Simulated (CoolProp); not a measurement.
The fluid at 406.89 K and 1.69 MPa flows at 0.24 m/s in a round tube of 25 mm bore and 15 µm roughness, fully developed (64/Re and Nu = 3.66 if laminar; Colebrook and Gnielinski if turbulent). The same conditions are run with several fluids, on thermodynamics alone (safety and materials aside).

Values from CoolProp's reference Helmholtz-energy equation of state of each fluid (methanol: de Reuck 1993; n-dodecane: Lemmon 2004; toluene: Lemmon 2006; n-heptane: Span 2003; ethanol: Schroeder 2014).

```json
[
 {"fluid": "methanol", "Reynolds number": "24900", "Darcy friction factor": "0.0260", "pressure drop (Pa/m)": "20.1", "heat-transfer coefficient (W/(m² K))": "967", "mass flow (kg/h)": "285"},
 {"fluid": "n-dodecane", "Reynolds number": "10500", "Darcy friction factor": "0.0314", "pressure drop (Pa/m)": "24.1", "heat-transfer coefficient (W/(m² K))": "411", "mass flow (kg/h)": "283"},
 {"fluid": "toluene", "Reynolds number": "21200", "Darcy friction factor": "0.0268", "pressure drop (Pa/m)": "___", "heat-transfer coefficient (W/(m² K))": "543", "mass flow (kg/h)": "321"},
 {"fluid": "n-heptane", "Reynolds number": "22800", "Darcy friction factor": "0.0264", "pressure drop (Pa/m)": "17.7", "heat-transfer coefficient (W/(m² K))": "___", "mass flow (kg/h)": "247"},
 {"fluid": "ethanol", "Reynolds number": "___", "Darcy friction factor": "0.0274", "pressure drop (Pa/m)": "21.3", "heat-transfer coefficient (W/(m² K))": "___", "mass flow (kg/h)": "286"}
]
```

Fill in the missing entries.


- toluene, pressure drop (Pa/m): 23.4
- n-heptane, heat-transfer coefficient (W/(m² K)): 534
- ethanol, Reynolds number: 19100
- ethanol, heat-transfer coefficient (W/(m² K)): 759

Transport values come from each fluid's own correlations.
